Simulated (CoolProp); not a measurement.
A single-stage vapour-compression cycle with the fluid: evaporating at 318.15 K (dew point), condensing at 361.15 K (bubble point), superheat 0 K, subcooling 5 K, compressor efficiency 0.85, no pressure losses. The same conditions are run with several fluids, on thermodynamics alone (safety and materials aside).

Computed with CoolProp (reference Helmholtz-energy equation of state of each fluid (CF3OCH3 (HFE-143m): Akasaka 2012; n-butane: Bücker 2006; R11: Jacobsen 1992; cyclohexane: Zhou 2014; R21: Platzer 1990; R1233zd(E): Akasaka 2022)). The equations of Platzer and Polt are older, rougher fits.

Problem. Rank CF3OCH3 (HFE-143m), n-butane, R11, cyclohexane, R21, R1233zd(E) by cooling COP, highest first.

Solution. cyclohexane (5.60), R11 (5.53), R21 (5.50), R1233zd(E) (5.24), n-butane (5.02), CF3OCH3 (HFE-143m) (4.28)

```json
[
 {"fluid": "CF3OCH3 (HFE-143m)", "pressure ratio": "2.64", "discharge temperature (K)": "365.8", "refrigerating effect (kJ/kg)": "94.4", "volumetric capacity (kJ/m³)": "4560"},
 {"fluid": "n-butane", "pressure ratio": "2.76", "discharge temperature (K)": "361.1", "refrigerating effect (kJ/kg)": "237", "volumetric capacity (kJ/m³)": "2550"},
 {"fluid": "R11", "pressure ratio": "3.10", "discharge temperature (K)": "367.3", "refrigerating effect (kJ/kg)": "138", "volumetric capacity (kJ/m³)": "1550"},
 {"fluid": "cyclohexane", "pressure ratio": "4.18", "discharge temperature (K)": "361.2", "refrigerating effect (kJ/kg)": "302", "volumetric capacity (kJ/m³)": "293"},
 {"fluid": "R21", "pressure ratio": "2.99", "discharge temperature (K)": "379.5", "refrigerating effect (kJ/kg)": "176", "volumetric capacity (kJ/m³)": "2560"},
 {"fluid": "R1233zd(E)", "pressure ratio": "3.15", "discharge temperature (K)": "361.2", "refrigerating effect (kJ/kg)": "132", "volumetric capacity (kJ/m³)": "1780"}
]
```

The compression ends wet for: n-butane; cyclohexane; R1233zd(E).
